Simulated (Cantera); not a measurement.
A freely propagating, adiabatic, planar premixed flame of 8.26 % C₂H₆, 19.3 % O₂, 72.5 % N₂, equivalence ratio 1.5, unburnt at 623 K and 0.120 bar; mixture-averaged transport, grid criteria slope 0.08 and curve 0.16, no radiation.

Computed with Cantera and GRI-Mech 3.0 (53 species, 325 reactions). Burning velocities carry a grid error of a few per cent, more on coarse grids.

x: mole fraction of selected species; z is measured from the peak of heat release.

```json
[
 {"z (mm)": "-7.79", "T (K)": "623", "u (m/s)": "1.24", "x C₂H₆": "0.0824", "x O₂": "0.192", "x CH₃": "<1e-8", "x CH₂O": "?", "x H₂": "0.00361", "x C₂H₂": "8.74e-8"},
 {"z (mm)": "-5.19", "T (K)": "625", "u (m/s)": "1.26", "x C₂H₆": "0.0819", "x O₂": "0.190", "x CH₃": "2.79e-8", "x CH₂O": "?", "x H₂": "0.00967", "x C₂H₂": "1.71e-6"},
 {"z (mm)": "-3.89", "T (K)": "636", "u (m/s)": "1.29", "x C₂H₆": "0.0811", "x O₂": "0.188", "x CH₃": "2.22e-7", "x CH₂O": "?", "x H₂": "0.0169", "x C₂H₂": "1.20e-5"},
 {"z (mm)": "-2.60", "T (K)": "710", "u (m/s)": "1.46", "x C₂H₆": "0.0773", "x O₂": "0.179", "x CH₃": "9.40e-6", "x CH₂O": "?", "x H₂": "0.0306", "x C₂H₂": "0.000129"},
 {"z (mm)": "-1.30", "T (K)": "1112", "u (m/s)": "2.39", "x C₂H₆": "0.0502", "x O₂": "0.134", "x CH₃": "0.00130", "x CH₂O": "?", "x H₂": "0.0521", "x C₂H₂": "0.00137"},
 {"z (mm)": "-0.649", "T (K)": "1475", "u (m/s)": "3.29", "x C₂H₆": "0.0187", "x O₂": "0.0896", "x CH₃": "0.00569", "x CH₂O": "?", "x H₂": "0.0629", "x C₂H₂": "0.00348"},
 {"z (mm)": "0", "T (K)": "1799", "u (m/s)": "4.11", "x C₂H₆": "0.00129", "x O₂": "0.0445", "x CH₃": "0.00525", "x CH₂O": "?", "x H₂": "0.0677", "x C₂H₂": "0.00568"},
 {"z (mm)": "0.649", "T (K)": "1980", "u (m/s)": "4.56", "x C₂H₆": "1.21e-5", "x O₂": "0.0178", "x CH₃": "0.00171", "x CH₂O": "?", "x H₂": "0.0662", "x C₂H₂": "0.00366"},
 {"z (mm)": "1.30", "T (K)": "2052", "u (m/s)": "4.72", "x C₂H₆": "9.67e-8", "x O₂": "0.00665", "x CH₃": "0.000487", "x CH₂O": "?", "x H₂": "0.0647", "x C₂H₂": "0.00144"},
 {"z (mm)": "2.60", "T (K)": "2087", "u (m/s)": "4.79", "x C₂H₆": "<1e-8", "x O₂": "0.00118", "x CH₃": "4.18e-5", "x CH₂O": "?", "x H₂": "0.0651", "x C₂H₂": "0.000193"},
 {"z (mm)": "5.19", "T (K)": "2095", "u (m/s)": "4.80", "x C₂H₆": "<1e-8", "x O₂": "0.000381", "x CH₃": "8.41e-7", "x CH₂O": "?", "x H₂": "0.0669", "x C₂H₂": "5.31e-6"},
 {"z (mm)": "10.4", "T (K)": "2099", "u (m/s)": "4.81", "x C₂H₆": "<1e-8", "x O₂": "0.000336", "x CH₃": "<1e-8", "x CH₂O": "<1e-8", "x H₂": "0.0675", "x C₂H₂": "1.79e-8"},
 {"z (mm)": "20.8", "T (K)": "2105", "u (m/s)": "4.82", "x C₂H₆": "<1e-8", "x O₂": "0.000304", "x CH₃": "<1e-8", "x CH₂O": "<1e-8", "x H₂": "0.0677", "x C₂H₂": "<1e-8"}
]
```

Question: Complete the blanks.

Answer: 
- -7.79, x CH₂O: 2.59e-7
- -5.19, x CH₂O: 5.17e-6
- -3.89, x CH₂O: 3.66e-5
- -2.60, x CH₂O: 0.000387
- -1.30, x CH₂O: 0.00253
- -0.649, x CH₂O: 0.00229
- 0, x CH₂O: 0.000778
- 0.649, x CH₂O: 0.000199
- 1.30, x CH₂O: 5.50e-5
- 2.60, x CH₂O: 4.97e-6
- 5.19, x CH₂O: 1.07e-7
